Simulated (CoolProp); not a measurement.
A simple Rankine cycle with isopentane: condensing at 319.15 K, boiler at 1.44 MPa, turbine inlet 413.2 K, turbine efficiency 0.9, pump efficiency 0.8, no recuperator. Each further row changes one setting.

The numbers come from the reference Helmholtz-energy equation of state, Lemmon 2006 in CoolProp. It is a short technical equation, of lower accuracy than the large ones.

| case | thermal efficiency (%) | net work (kJ/kg) | heat in (kJ/kg) | turbine exit temperature (K) | volume ratio over the turbine |
|---|---|---|---|---|---|
| as stated | 14.5 | 69.1 | 476 | 360.1 | 9.00 |
| turbine inlet 433.2 K | 14.3 | 75.2 | 527 | 382.5 | 8.56 |
| condensing temperature 311.15 K | 15.7 | 77.8 | 494 | 354.9 | 11.5 |
| boiler pressure 1.01 MPa | 12.4 | 61.3 | 493 | 372.6 | 5.78 |
| turbine efficiency 0.8 | 12.8 | 61.1 | 476 | 364.1 | 9.11 |
